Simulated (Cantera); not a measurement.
Source: NASA polynomial tables (part measured, part estimated), evaluated in Cantera. Values are per mole of reaction as written; species without (g) are pure solids or liquids, kept so even where they would boil at 1 bar. ZrN: taken at fixed stoichiometry.

4 H(g) + Zr + NO2(g) → 2 H2O(g) + ZrN

```csv
T (K),ΔH° (kJ),ΔS° (J/K),ΔG° (kJ),log10 K,condensed phases
1898,-1801.7,-381.3,-1078.0,29.67,"Zr(β), ZrN(s)"
1948,-1802.3,-381.6,-1058.9,28.39,"Zr(β), ZrN(s)"
1998,(withheld),(withheld),(withheld),(withheld),"Zr(β), ZrN(s)"
2048,(withheld),(withheld),(withheld),(withheld),"Zr(β), ZrN(s)"
2098,-1804.1,-382.5,-1001.6,24.94,"Zr(β), ZrN(s)"
2148,-1825.7,-392.7,-982.2,23.89,"Zr(l), ZrN(s)"
2198,-1826.5,-393.1,-962.6,22.88,"Zr(l), ZrN(s)"
2248,-1827.3,-393.4,-942.9,21.91,"Zr(l), ZrN(s)"
2298,-1828.1,-393.7,-923.2,20.99,"Zr(l), ZrN(s)"
2348,-1828.8,-394.0,-903.6,20.10,"Zr(l), ZrN(s)"
2398,-1829.4,-394.3,-883.8,19.25,"Zr(l), ZrN(s)"
```

**Question.** What belongs in the gaps?

**Answer.** 
- 1998, ΔH° (kJ): -1802.9
- 1998, ΔS° (J/K): -381.9
- 1998, ΔG° (kJ): -1039.8
- 1998, log10 K: 27.18
- 2048, ΔH° (kJ): -1803.5
- 2048, ΔS° (J/K): -382.2
- 2048, ΔG° (kJ): -1020.7
- 2048, log10 K: 26.03
